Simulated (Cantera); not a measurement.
**Dilute partial oxidation**

An isothermal, constant-pressure homogeneous reactor starts with C2H4 : O2 : N2 = 0.0032 : 0.0034 : 1 (molar parts), at 1273 K and 6300 Torr.

Detailed kinetics in Cantera: GRI-Mech 3.0 (53 species, 325 reactions). GRI-Mech 3.0 was tuned for natural gas; its chemistry of ethylene as a main component is partial and can be far from experiment.

```
t (s)       x C2H4      x O2     x NO2     x CO2     x CO
--------  --------  --------  --------  --------  -------
0.000200   0.00317   0.00337    <1e-12   9.45e-9  5.46e-6
0.000478   0.00202   0.00236  1.15e-10   3.54e-5  0.00103
0.00114    0.00136   0.00155  1.63e-10   8.92e-5  0.00206
0.00274   0.000943  0.000972  1.38e-10  0.000146  0.00282
0.00654   0.000649  0.000560  9.28e-11  0.000201  0.00333
0.0156    0.000443  0.000299  5.19e-11  0.000246  0.00362
0.0374    0.000298  0.000151  2.43e-11  0.000280  0.00378
0.0894    0.000197   7.06e-5  9.77e-12  0.000306  0.00385
0.214     0.000129   3.01e-5  3.45e-12  0.000326  0.00389
0.511      8.95e-5   1.14e-5  1.04e-12  0.000342  0.00389
1.22       7.02e-5   3.51e-6    <1e-12  0.000357  0.00389
2.92       6.30e-5   6.38e-7    <1e-12  0.000375  0.00387
6.99       6.23e-5   2.21e-8    <1e-12  0.000409  0.00384
16.7       6.38e-5  8.05e-12    <1e-12  0.000479  0.00378
40.0       6.66e-5    <1e-12    <1e-12  0.000613  0.00365
```
x: mole fraction; the columns are a selection and need not sum to one.

Equilibrium at this temperature and pressure: C2H4 <1e-12, O2 <1e-12, NO2 <1e-12, CO2 0.000150, CO 0.00617 (gas phase only).
